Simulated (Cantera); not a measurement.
Dilute partial oxidation

A perfectly stirred reactor is fed with C2H4 : O2 : N2 = 0.012 : 0.017 : 1 (molar parts), equivalence ratio 2.1, at 0.830 bar; it is held at 1350 K, and followed from long to short residence time.

Computed with Cantera and GRI-Mech 3.0 (53 species, 325 reactions). GRI-Mech 3.0 was tuned for natural gas; its chemistry of ethylene as a main component is partial and can be far from experiment.

```csv
τ (s),x C2H4,x O2,x CH4,x HCO,x CO2,x HO2
29,6.55e-5,8.85e-5,0.000783,9.64e-11,0.00559,7.94e-9
4.8,0.000115,0.000201,0.000650,4.12e-10,0.00514,2.82e-8
0.80,0.000219,0.000433,0.000563,2.20e-9,0.00440,8.46e-8
0.13,0.000446,0.000930,0.000541,1.44e-8,0.00354,2.46e-7
0.022,0.000935,0.00197,0.000588,9.71e-8,0.00269,7.80e-7
0.0037,0.00202,0.00417,0.000652,5.98e-7,0.00179,3.10e-6
0.00061,0.00434,0.00810,0.000544,2.71e-6,0.000875,1.31e-5
```
x: mole fraction; the columns are a selection and need not sum to one.
